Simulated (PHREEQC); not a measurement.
Part of a PHREEQC output (ion-association model, phreeqc.dat) (species under 1e-09 mol/kgw left out):

```
Initial solution 1.

-----------------------------Solution composition------------------------------

	Elements           Molality       Moles

	C(4)              3.204e-04   3.204e-04  Equilibrium with CO2(g)
	N(5)              2.616e-01   2.616e-01
	Pb                1.080e-02   1.080e-02

----------------------------Description of solution----------------------------

                                       pH  =   0.724      Charge balance
                                       pe  =   4.000
    Specific Conductance (µS/cm,  25°C)  = 78951
                        Density (g/cm³)  =   1.00806
                               Volume (L)  =   1.01057
                        Activity of water  =   0.991
                 Ionic strength (mol/kgw)  =   2.615e-01
                       Mass of water (kg)  =   1.000e+00
                 Total alkalinity (eq/kg)  =  -2.400e-01
                       Total CO2 (mol/kg)  =   3.204e-04
                       Temperature (°C)  =  25.00
                  Electrical balance (eq)  =   1.298e-16
 Percent error, 100*(Cat-|An|)/(Cat+|An|)  =   0.00
                               Iterations  =  11
                                  Total H  = 1.112524e+02
                                  Total O  = 5.629166e+01

----------------------------Distribution of species----------------------------

                                               Log       Log       Log    mole V
   Species          Molality    Activity  Molality  Activity     Gamma  cm³/mol

   H+              2.400e-01   1.890e-01    -0.620    -0.724    -0.104      0.00
   H2O             5.551e+01   9.914e-01     1.744    -0.004     0.000     18.07
C(4)          3.204e-04
   CO2             3.204e-04   3.403e-04    -3.494    -3.468     0.026     34.43
   (CO2)2          2.001e-09   2.125e-09    -8.699    -8.673     0.026     68.87
   PbHCO3+         1.351e-09   9.960e-10    -8.869    -9.002    -0.133     (0)
   HCO3-           1.088e-09   7.940e-10    -8.963    -9.100    -0.137     25.74
N(5)          2.616e-01
   NO3-            2.562e-01   1.718e-01    -0.591    -0.765    -0.173     29.96
   PbNO3+          5.446e-03   4.014e-03    -2.264    -2.396    -0.133     (0)
Pb            1.080e-02
   PbNO3+          5.446e-03   4.014e-03    -2.264    -2.396    -0.133     (0)
   Pb+2            5.354e-03   1.579e-03    -2.271    -2.802    -0.530    -14.56
   PbHCO3+         1.351e-09   9.960e-10    -8.869    -9.002    -0.133     (0)

------------------------------Saturation indices-------------------------------

  Phase               SI** log IAP   log K(298 K,   1 atm)

  Cerussite        -8.38    -21.51  -13.13  PbCO3
  CO2(g)           -2.00     -3.47   -1.47  CO2	 Pressure   0.0 atm, phi 1.000
  H2(g)            -9.50    -12.60   -3.10  H2
  H2O(g)           -1.51     -0.00    1.50  H2O
  O2(g)           -64.30    -67.19   -2.89  O2
  Pb(OH)2          -9.51     -1.36    8.15  Pb(OH)2

**For a gas, SI = log10(fugacity). Fugacity = pressure * phi / 1 atm.
  For ideal gases, phi = 1.
```

What share of the Pb does its main species hold, and what mean charge does dissolved Pb carry?

PbNO3+ holds 50 % of the Pb; over all its species the charge per Pb is 1.50.

No solid was allowed to form. Rows of some solids may be left out of the saturation table. The pe isn't typed and stays at its default of 4, so the indices of metals, sulfur and redox gases mean little.
